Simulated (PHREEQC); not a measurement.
Make-up at 25 °C: 49 mmol/kgw H3BO3, 24 mmol/kgw KOH and 4 mmol/kgw NaCl. It is in equilibrium with CO2 at log p = -2 (atm). Otherwise closed; pH follows from the charge balance.

Equilibrium calculation in PHREEQC: Pitzer model, pitzer.dat.

Each row changes one thing in this solution. This is a speciation only: nothing precipitates in the calculation.

```csv
case,pH,ionic strength (mol/kgw),HCO3- (mol/kgw),B(OH)4- (mol/kgw),CO3-2 (mol/kgw),"SI of Boric_acid,s (B(OH)3)"
as made,8.04,0.0282,0.0199,0.00336,0.000173,-1.32
diluted 5-fold with water,7.44,0.00561,0.00462,0.000167,7.59e-6,-1.99
KOH left out,4.87,0.00401,1.19e-5,?,5.20e-11,-1.28
diluted 100-fold with water,6.18,?,0.000240,?,1.78e-8,-3.28
KOH replaced by K2SO4 at the same molality,5.01,?,2.00e-5,3.66e-6,1.83e-10,-1.29
NaCl left out,8.04,0.0242,0.0200,0.00331,0.000163,-1.32
```

**Question.** Complete the blanks.

**Answer.** 
- KOH left out, B(OH)4- (mol/kgw): 2.25e-6
- diluted 100-fold with water, ionic strength (mol/kgw): 0.000281
- diluted 100-fold with water, B(OH)4- (mol/kgw): 4.38e-7
- KOH replaced by K2SO4 at the same molality, ionic strength (mol/kgw): 0.0760

Complexes and solids missing from the database can't appear.
